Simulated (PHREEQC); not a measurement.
PHREEQC input (ion-association model, phreeqc.dat):

```
SOLUTION 1
  temp 25
  units mmol/kgw
  pH 7 charge
  C(4) 36
  Na 47.288
  S(6) 5.6
  Cl 0.088
END
```

Output (species under 1e-12 mol/kgw left out):

```
Initial solution 1.

-----------------------------Solution composition------------------------------

	Elements           Molality       Moles

	C(4)              3.600e-02   3.600e-02
	Cl                8.800e-05   8.800e-05
	Na                4.729e-02   4.729e-02
	S(6)              5.600e-03   5.600e-03

----------------------------Description of solution----------------------------

                                       pH  =   8.099      Charge balance
                                       pe  =   4.000
    Specific Conductance (µS/cm,  25°C)  = 3995
                        Density (g/cm³)  =   0.99994
                               Volume (L)  =   1.00387
                        Activity of water  =   0.999
                 Ionic strength (mol/kgw)  =   5.144e-02
                       Mass of water (kg)  =   1.000e+00
                 Total alkalinity (eq/kg)  =   3.600e-02
                       Total CO2 (mol/kg)  =   3.600e-02
                       Temperature (°C)  =  25.00
                  Electrical balance (eq)  =  -7.739e-12
 Percent error, 100*(Cat-|An|)/(Cat+|An|)  =  -0.00
                               Iterations  =   6
                                  Total H  = 1.110474e+02
                                  Total O  = 5.563611e+01

----------------------------Distribution of species----------------------------

                                               Log       Log       Log    mole V
   Species          Molality    Activity  Molality  Activity     Gamma  cm³/mol

   OH-             1.568e-06   1.269e-06    -5.805    -5.896    -0.092     -3.87
   H+              9.338e-09   7.962e-09    -8.030    -8.099    -0.069      0.00
   H2O             5.551e+01   9.985e-01     1.744    -0.001     0.000     18.07
C(4)          3.600e-02
   HCO3-           3.439e-02   2.845e-02    -1.464    -1.546    -0.082     24.98
   NaHCO3          5.988e-04   6.059e-04    -3.223    -3.218     0.005      1.80
   CO2             5.039e-04   5.099e-04    -3.298    -3.292     0.005     34.43
   CO3-2           3.582e-04   1.676e-04    -3.446    -3.776    -0.330     -4.51
   NaCO3-          1.442e-04   1.182e-04    -3.841    -3.927    -0.086     -0.61
   (CO2)2          4.717e-09   4.773e-09    -8.326    -8.321     0.005     68.87
Cl            8.800e-05
   Cl-             8.800e-05   7.150e-05    -4.056    -4.146    -0.090     18.26
Na            4.729e-02
   Na+             4.601e-02   3.788e-02    -1.337    -1.422    -0.084     -1.21
   NaHCO3          5.988e-04   6.059e-04    -3.223    -3.218     0.005      1.80
   NaSO4-          5.327e-04   4.405e-04    -3.274    -3.356    -0.082     15.48
   NaCO3-          1.442e-04   1.182e-04    -3.841    -3.927    -0.086     -0.61
S(6)          5.600e-03
   SO4-2           5.067e-03   2.321e-03    -2.295    -2.634    -0.339     15.25
   NaSO4-          5.327e-04   4.405e-04    -3.274    -3.356    -0.082     15.48
   HSO4-           2.192e-09   1.796e-09    -8.659    -8.746    -0.086     40.46

------------------------------Saturation indices-------------------------------

  Phase               SI** log IAP   log K(298 K,   1 atm)

  CO2(g)           -1.82     -3.29   -1.47  CO2
  H2(g)           -24.25    -27.35   -3.10  H2
  H2O(g)           -1.50     -0.00    1.50  H2O
  Halite           -7.14     -5.57    1.57  NaCl
  O2(g)           -34.79    -37.69   -2.89  O2

**For a gas, SI = log10(fugacity). Fugacity = pressure * phi / 1 atm.
  For ideal gases, phi = 1.
```

No solid was allowed to form. Rows of some solids may be left out of the saturation table. The pe isn't typed and stays at its default of 4, so the indices of metals, sulfur and redox gases mean little.
